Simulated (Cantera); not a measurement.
What does this Cantera script print?

```python
import numpy as np
import cantera as ct

gas_names = """
    C CCL CCL2 CCL3 CCL4 CH CHCL CHCL3 CH2 CH2CL2 CH3 CH3CL CH4 C2 C2CL2 C2CL4 C2CL6 C2H C2HCL
    C2H2,acetylene C2H2,vinylidene C2H3,vinyl C2H4 C2H5 C2H6 C3 C3H3,propargyl C3H4,allene C3H4,propyne
    C3H4,cyclo- C3H5,allyl C3H6,propylene C3H6,cyclo- C3H7,n-propyl C3H7,i-propyl C3H8 C4 C4H2
    C4H4,1,3-cyclo- C4H6,butadiene C4H6,2-butyne C4H6,cyclo- C4H8,1-butene C4H8,cis2-buten
    C4H8,tr2-butene C4H8,isobutene C4H8,cyclo- C4H9,n-butyl C4H9,i-butyl C4H9,s-butyl C4H9,t-butyl
    C4H10,isobutane C4H10,n-butane C5 C5H6,1,3cyclo- C5H8,cyclo- C5H10,1-pentene C5H10,cyclo-
    C5H11,pentyl C5H11,t-pentyl C5H12,n-pentane C5H12,i-pentane CH3C(CH3)2CH3 C6H2 C6H5,phenyl C6H6
    C6H10,cyclo- C6H12,1-hexene C6H12,cyclo- C6H13,n-hexyl C7H7,benzyl C7H8 C7H14,1-heptene
    C7H15,n-heptyl C7H16,n-heptane C8H8,styrene C8H10,ethylbenz C8H16,1-octene C8H17,n-octyl
    C8H18,isooctane C8H18,n-octane C9H19,n-nonyl C10H8,naphthale C10H21,n-decyl C12H9,o-bipheny
    C12H10,bipheny CL CL2 H HCL H2 Si SiC SiC2 SiC4H12 SiCL SiCL2 SiCL3 SiCL4 SiH SiHCL3 SiH2 SiH2CL2
    SiH3 SiH3CL SiH4 Si2 Si2C Si3
""".split()
cond_names = """
    C(gr) C6H6(L) C7H8(L) C8H18(L),n-octa Si(cr) Si(L) SiC(b)
""".split()


def load(file, names, dense=False):
    # The tables refer to 1 bar. Condensed volumes are neglected.
    table = {s.name: s for s in ct.Species.list_from_file(file)}
    out = []
    for n in names:
        d = dict(table[n].input_data)
        d["thermo"] = dict(d["thermo"], **{"reference-pressure": 1e5})
        if dense:
            d["equation-of-state"] = {"model": "constant-volume", "density": "1e6 g/cm^3"}
        out.append(ct.Species.from_dict(d))
    return out


gas = ct.Solution(thermo="ideal-gas", species=load("nasa_gas.yaml", gas_names))
cond = {s.name: ct.Solution(thermo="fixed-stoichiometry", species=[s], name=s.name)
        for s in load("nasa_condensed.yaml", cond_names, dense=True)}
atoms = {
    'CH3SiCl3': {'C': 1, 'H': 3, 'Si': 1, 'CL': 3},
    'HCl': {'H': 1, 'CL': 1},
    'H2': {'H': 2},
}
top_T = {'C(gr)': 4500, 'SiC(b)': 3050}  # K; cautious upper limits of use, not melting points


def equilibrate(T, P, feed):
    n = {}
    for name, mol in feed.items():
        for a, k in atoms[name].items():
            n[a] = n.get(a, 0.0) + k * mol
    gas.TPX = T, P, n
    mass = sum(n.values()) * gas.mean_molecular_weight
    gas.equilibrate("TP")
    valid = [c for c in cond.values() if c.min_temp <= T <= top_T.get(c.name, c.max_temp)]
    mix = ct.Mixture([(gas, mass / gas.mean_molecular_weight)] + [(c, 0.0) for c in valid])
    mix.T, mix.P = T, P
    mix.equilibrate("TP", solver="vcs", rtol=1e-11, max_steps=5000)
    return mix


results = []
feed = {'CH3SiCl3': 1, 'HCl': 0.048, 'H2': 1000}  # mol
P = 1000  # Pa
for T in [1025, 1125, 1225, 1325, 1425, 1525, 1625, 1725, 1825, 1925, 2025, 2125, 2225]:
    mix = equilibrate(T, P, feed)
    results.append((T, P, feed, dict(zip(mix.species_names, mix.species_moles))))
    x = sorted(zip(gas.X, gas.species_names), reverse=True)
    print(f"T = {T:g} K  P = {P:g} Pa  gas = {mix.phase_moles(0):.4g} mol")
    print("   x: " + "  ".join(f"{s} {v:.3e}" for v, s in x if v > 1e-05))
    print("   condensed (mol): " + ("  ".join(f"{mix.phase(i).name} {mix.phase_moles(i):.4g}"
          for i in range(1, mix.n_phases) if mix.phase_moles(i) > 1e-12) or "none"))
```

Output:

```
T = 1025 K  P = 1000 Pa  gas = 1003 mol
   x: H2 9.970e-01  HCL 3.032e-03
   condensed (mol): SiC(b) 0.997
T = 1125 K  P = 1000 Pa  gas = 1003 mol
   x: H2 9.970e-01  HCL 3.034e-03
   condensed (mol): SiC(b) 0.9975
T = 1225 K  P = 1000 Pa  gas = 1003 mol
   x: H2 9.970e-01  HCL 3.034e-03
   condensed (mol): SiC(b) 0.9976
T = 1325 K  P = 1000 Pa  gas = 1003 mol
   x: H2 9.969e-01  HCL 3.034e-03  H 1.633e-05
   condensed (mol): SiC(b) 0.9976
T = 1425 K  P = 1000 Pa  gas = 1003 mol
   x: H2 9.969e-01  HCL 3.034e-03  H 6.811e-05
   condensed (mol): SiC(b) 0.9976
T = 1525 K  P = 1000 Pa  gas = 1003 mol
   x: H2 9.967e-01  HCL 3.033e-03  H 2.362e-04
   condensed (mol): SiC(b) 0.9973
T = 1625 K  P = 1000 Pa  gas = 1003 mol
   x: H2 9.963e-01  HCL 3.031e-03  H 7.042e-04
   condensed (mol): SiC(b) 0.9957
T = 1725 K  P = 1000 Pa  gas = 1004 mol
   x: H2 9.951e-01  HCL 3.027e-03  H 1.853e-03
   condensed (mol): SiC(b) 0.9876
T = 1825 K  P = 1000 Pa  gas = 1005 mol
   x: H2 9.925e-01  H 4.387e-03  HCL 3.016e-03  Si 3.754e-05  C2H2,acetylene 2.274e-05  CL 1.017e-05
   condensed (mol): SiC(b) 0.9512
T = 1925 K  P = 1000 Pa  gas = 1008 mol
   x: H2 9.872e-01  H 9.499e-03  HCL 2.996e-03  Si 1.593e-04  C2H2,acetylene 9.113e-05  CL 2.168e-05  SiH 1.289e-05
   condensed (mol): SiC(b) 0.8084
T = 2025 K  P = 1000 Pa  gas = 1013 mol
   x: H2 9.770e-01  H 1.902e-02  HCL 2.956e-03  Si 5.807e-04  C2H2,acetylene 3.207e-04  CL 4.274e-05  SiH 3.675e-05  Si2C 1.767e-05  SiH2 1.191e-05
   condensed (mol): SiC(b) 0.3085
T = 2125 K  P = 1000 Pa  gas = 1022 mol
   x: H2 9.600e-01  H 3.558e-02  HCL 2.897e-03  Si 8.745e-04  C2H2,acetylene 4.627e-04  CL 7.877e-05  SiH 4.410e-05  SiC2 1.798e-05  Si2C 1.254e-05  SiH2 1.002e-05
   condensed (mol): none
T = 2225 K  P = 1000 Pa  gas = 1037 mol
   x: H2 9.331e-01  H 6.257e-02  HCL 2.801e-03  Si 8.948e-04  C2H2,acetylene 4.618e-04  CL 1.363e-04  SiH 3.646e-05  SiC2 1.594e-05
   condensed (mol): none
```

Cantera equilibrium calculation (NASA polynomials, part measured and part estimated; ideal gas, pure solids and liquids). The feed counts by its element totals alone. Gases not in the tables: Si2H6 and higher silanes.
